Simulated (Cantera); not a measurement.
Stirred combustor or abatement burner

A perfectly stirred reactor is fed with 2.99 % C₂H₄, 20.4 % O₂, 76.6 % N₂, at 1.00 atm; it is adiabatic with a 450 K inlet, and is followed from long to short residence time, starting on the burning branch (τ in s: 0.2, 0.083, 0.035, 0.015, 0.0061, 0.0025, 0.0011, 0.00044, 0.00019, 7.8e-05, 3.3e-05, 1.4e-05, 5.7e-06).

Cantera simulation using GRI-Mech 3.0 (53 species, 325 reactions); the numbers are that mechanism's predictions, not measurements. GRI-Mech 3.0 was tuned for natural gas; its chemistry of ethylene as a main component is partial and can be far from experiment.

```csv
τ (s),T (K),x C₂H₄,x O₂,x H₂O₂,x H,x H₂O,x CH₄
0.20,1589,5.73e-6,0.114,7.41e-8,5.78e-6,0.0595,5.45e-8
0.083,1586,9.34e-6,0.114,1.10e-7,1.35e-5,0.0594,8.37e-8
0.035,1580,1.49e-5,0.114,1.61e-7,3.06e-5,0.0592,1.31e-7
0.015,1572,2.34e-5,0.115,2.31e-7,6.74e-5,0.0590,2.16e-7
0.0061,1557,3.83e-5,0.115,3.40e-7,0.000151,0.0586,4.23e-7
0.0025,1532,6.51e-5,0.116,5.07e-7,0.000314,0.0580,9.91e-7
0.0011,1495,0.000116,0.117,7.70e-7,0.000562,0.0573,2.67e-6
0.00044,1422,0.000287,0.122,1.46e-6,0.000862,0.0559,1.21e-5
0.00019,450,0.0299,0.204,<1e-12,<1e-12,<1e-12,<1e-12
7.8e-5,450,0.0299,0.204,<1e-12,<1e-12,<1e-12,<1e-12
3.3e-5,450,0.0299,0.204,<1e-12,<1e-12,<1e-12,<1e-12
1.4e-5,450,0.0299,0.204,<1e-12,<1e-12,<1e-12,<1e-12
5.7e-6,450,0.0299,0.204,<1e-12,<1e-12,<1e-12,<1e-12
```
x: mole fraction; the columns are a selection and need not sum to one.
